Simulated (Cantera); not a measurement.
Feed: 1 mol TiN, 5.9 mol H2, 0.0069 mol C, at 2.60 mbar.

Equilibrium computed with Cantera from the NASA thermochemical tables; the gas is ideal and each condensed phase is pure. Candidate condensed phases: C, C6H6, C7H8, C8H18, Ti, TiC, TiN; 93 gas species. Mutual solubility and eutectic melting of coexisting phases are not modelled. TiN, TiC: taken at fixed stoichiometry. Condensed phases not in the tables: solid solutions among these carbides, nitrides and lower oxides. Equilibrium is a limit: real reactors are often held back by kinetics, nucleation or transport. All values below are at 2000 K.

Base state: H2 0.968, H 0.0314, N2 0.000750, Ti 0.000351 (mole fractions); condensed: TiC(s) + TiN(s).

Problem. What changes in the equilibrium state with this change: pressure from 2.60 mbar to 1 atm?

Solution. 
```json
[
 {"species": "H2", "before": "0.968", "after": "0.998"},
 {"species": "H", "before": "0.0314", "after": "0.00161"},
 {"species": "N2", "before": "0.000750", "after": "0.000575"},
 {"species": "Ti", "before": "0.000351", "after": "5.21e-8"},
 {"species": "TiC(s), mol", "before": "0.00690", "after": "0.00683"},
 {"species": "TiN(s), mol", "before": "0.991", "after": "0.993"}
]
```
